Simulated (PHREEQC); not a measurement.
Make-up at 25 °C: 29 mmol/kgw NH4Cl and 17 mmol/kgw NaF. It is in equilibrium with CO2 at log p = -1 (atm). Otherwise closed; pH follows from the charge balance.

Model: ion-association model, wateq4f.dat, run in PHREEQC.

Problem. Give the saturation index SI = log(IAP/K) of Halite (NaCl), Nahcolite (NaHCO3), before anything precipitates. Which could form?

Solution. Halite -5.06; Nahcolite -5.08. All of them are undersaturated. (pH 5.05.)

A positive SI says that a solid can form, not how fast.
